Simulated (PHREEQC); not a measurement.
PHREEQC input (ion-association model, phreeqc.dat):

```
SOLUTION 1
  temp 60
  units mmol/kgw
  pH 7 charge
  S(6) 15
  Cu(2) 15
  Cl 0.034
  K 0.034
  C(4) 1 CO2(g) -3.5
END
```

Output:

```
Initial solution 1.

-----------------------------Solution composition------------------------------

	Elements           Molality       Moles

	C(4)              5.476e-06   5.476e-06  Equilibrium with CO2(g)
	Cl                3.400e-05   3.400e-05
	Cu(2)             1.500e-02   1.500e-02
	K                 3.400e-05   3.400e-05
	S(6)              1.500e-02   1.500e-02

----------------------------Description of solution----------------------------

                                       pH  =   4.468      Charge balance
                                       pe  =   4.000
    Specific Conductance (µS/cm,  60°C)  = 3826
                        Density (g/cm³)  =   0.98555
                               Volume (L)  =   1.01709
                        Activity of water  =   1.000
                 Ionic strength (mol/kgw)  =   3.841e-02
                       Mass of water (kg)  =   1.000e+00
                 Total alkalinity (eq/kg)  =   9.628e-11
                       Total CO2 (mol/kg)  =   5.476e-06
                       Temperature (°C)  =  60.00
                  Electrical balance (eq)  =   1.272e-10
 Percent error, 100*(Cat-|An|)/(Cat+|An|)  =   0.00
                               Iterations  =   7
                                  Total H  = 1.110126e+02
                                  Total O  = 5.556631e+01

----------------------------Distribution of species----------------------------

                                               Log       Log       Log    mole V
   Species          Molality    Activity  Molality  Activity     Gamma  cm³/mol

   H+              3.976e-05   3.405e-05    -4.401    -4.468    -0.067      0.00
   OH-             3.463e-09   2.834e-09    -8.461    -8.548    -0.087     -3.70
   H2O             5.551e+01   9.996e-01     1.744    -0.000     0.000     18.32
C(4)          5.476e-06
   CO2             5.155e-06   5.200e-06    -5.288    -5.284     0.004     36.19
   CuHCO3+         2.234e-07   1.845e-07    -6.651    -6.734    -0.083     (0)
   HCO3-           9.385e-08   7.824e-08    -7.028    -7.107    -0.079     26.06
   CuCO3           4.132e-09   4.169e-09    -8.384    -8.380     0.004     (0)
   (CO2)2          1.268e-12   1.279e-12   -11.897   -11.893     0.004     72.38
   CO3-2           3.416e-13   1.650e-13   -12.466   -12.782    -0.316     -5.35
   Cu(CO3)2-2      1.863e-18   8.660e-19   -17.730   -18.062    -0.333     (0)
Cl            3.400e-05
   Cl-             3.212e-05   2.636e-05    -4.493    -4.579    -0.086     18.27
   CuCl+           1.881e-06   1.547e-06    -5.726    -5.810    -0.085     -5.15
   CuCl2           3.047e-11   3.074e-11   -10.516   -10.512     0.004     58.02
   CuCl3-          6.088e-18   5.008e-18   -17.216   -17.300    -0.085     (0)
   CuCl4-2         2.871e-24   1.367e-24   -23.542   -23.864    -0.322     (0)
Cu(2)         1.500e-02
   Cu+2            9.542e-03   4.705e-03    -2.020    -2.327    -0.307    -26.86
   CuSO4           5.373e-03   5.421e-03    -2.270    -2.266     0.004     15.99
   Cu2(OH)2+2      4.025e-05   1.871e-05    -4.395    -4.728    -0.333     (0)
   CuCl+           1.881e-06   1.547e-06    -5.726    -5.810    -0.085     -5.15
   CuOH+           1.679e-06   1.381e-06    -5.775    -5.860    -0.085     (0)
   CuHCO3+         2.234e-07   1.845e-07    -6.651    -6.734    -0.083     (0)
   Cu(OH)2         8.396e-08   8.470e-08    -7.076    -7.072     0.004     (0)
   CuCO3           4.132e-09   4.169e-09    -8.384    -8.380     0.004     (0)
   CuCl2           3.047e-11   3.074e-11   -10.516   -10.512     0.004     58.02
   Cu(OH)3-        1.815e-16   1.498e-16   -15.741   -15.824    -0.083     (0)
   CuCl3-          6.088e-18   5.008e-18   -17.216   -17.300    -0.085     (0)
   Cu(CO3)2-2      1.863e-18   8.660e-19   -17.730   -18.062    -0.333     (0)
   CuCl4-2         2.871e-24   1.367e-24   -23.542   -23.864    -0.322     (0)
   Cu(OH)4-2       1.888e-24   8.776e-25   -23.724   -24.057    -0.333     (0)
H(0)          1.191e-20
   H2              5.956e-21   6.009e-21   -20.225   -20.221     0.004     28.58
K             3.400e-05
   K+              3.225e-05   2.643e-05    -4.491    -4.578    -0.086      9.90
   KSO4-           1.749e-06   1.458e-06    -5.757    -5.836    -0.079     34.47
O(0)          0.000e+00
   O2              0.000e+00   0.000e+00   -41.833   -41.829     0.004     32.38
S(6)          1.500e-02
   SO4-2           9.582e-03   4.546e-03    -2.019    -2.342    -0.324     16.86
   CuSO4           5.373e-03   5.421e-03    -2.270    -2.266     0.004     15.99
   HSO4-           4.291e-05   3.544e-05    -4.367    -4.451    -0.083     41.59
   KSO4-           1.749e-06   1.458e-06    -5.757    -5.836    -0.079     34.47

------------------------------Saturation indices-------------------------------

  Phase               SI** log IAP   log K(333 K,   1 atm)

  CO2(g)           -3.50     -5.28   -1.78  CO2	 Pressure   0.0 atm, phi 1.000
  H2(g)           -17.08    -20.22   -3.14  H2
  H2O(g)           -0.71     -0.00    0.71  H2O
  O2(g)           -38.76    -41.83   -3.06  O2
  Sylvite         -10.21     -9.16    1.06  KCl

**For a gas, SI = log10(fugacity). Fugacity = pressure * phi / 1 atm.
  For ideal gases, phi = 1.
```

Precipitation was switched off in this run. Constants without temperature data keep their 25 °C values here. Rows of some solids may be left out of the saturation table. The pe isn't typed and stays at its default of 4, so the indices of metals, sulfur and redox gases mean little. Solids whose constants lack an enthalpy keep their 25 °C log K in the table.
